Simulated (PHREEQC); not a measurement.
4 g of hydrous ferric oxide (600 m²/g; 0.2 weak and 0.005 strong sites per Fe, Dzombak-Morel constants, diffuse double layer) in 1 kg of water with 0.05 mol/kgw of an inert sodium salt and 8e-05 mol/kgw MnCl2, at 25 °C; the pH is set by adding NaOH or the inert anion's acid. The system is closed to oxygen. No CO2 enters from the air. No solid was allowed to form.

Base run: PHREEQC, ion-association model, wateq4f.dat. Each further column changes one thing. The table gives surface charge σ (C/m²).

```tsv
pH	base	background salt from 0.05 to 0.005 mol/kgw	oxide from 4 to 20 g/kgw	0.0072 mol/kgw CuCl2 added
3	0.358	0.322	0.361	0.361
4	0.297	[?]	0.307	0.313
5	0.183	0.098	0.191	[?]
5.5	0.131	0.064	0.136	0.250
6.5	0.058	0.023	0.059	[?]
7.5	0.017	0.006	0.017	0.180
8.5	-0.010	-0.004	-0.010	0.091
9	-0.025	[?]	-0.026	0.056
10	-0.073	[?]	-0.076	0.011
11	-0.158	-0.085	-0.166	-0.023
```

### Question
What belongs in the gaps?

### Answer

- 4, background salt from 0.05 to 0.005 mol/kgw: 0.203
- 5, 0.0072 mol/kgw CuCl2 added: 0.253
- 6.5, 0.0072 mol/kgw CuCl2 added: 0.233
- 9, background salt from 0.05 to 0.005 mol/kgw: -0.009
- 10, background salt from 0.05 to 0.005 mol/kgw: -0.031

The oxide is taken as insoluble; below pH 4 it would dissolve. In at least one series the solution becomes supersaturated in solids that the run did not let form, among them Tenorite, Atacamite. The database's constant for dissolved Cu(OH)2 is higher than later reviews accept.
